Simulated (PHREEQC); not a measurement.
Dissolve 0.0022 mol HCl, 0.0014 mol Al2(SO4)3 and 0.0165 mol Na2SO4 per kg of water at 15 °C. Closed to the air; pH follows from the charge balance.

The numbers come from PHREEQC with the ion-association model, phreeqc.dat.

Task: Give the saturation index SI = log(IAP/K) of Halite (NaCl), Gibbsite (Al(OH)3), before anything precipitates. Which could form?

Result: Halite -5.89; Gibbsite -3.99. All of them are undersaturated. (pH 2.93.)

A positive SI says that a solid can form, not how fast.
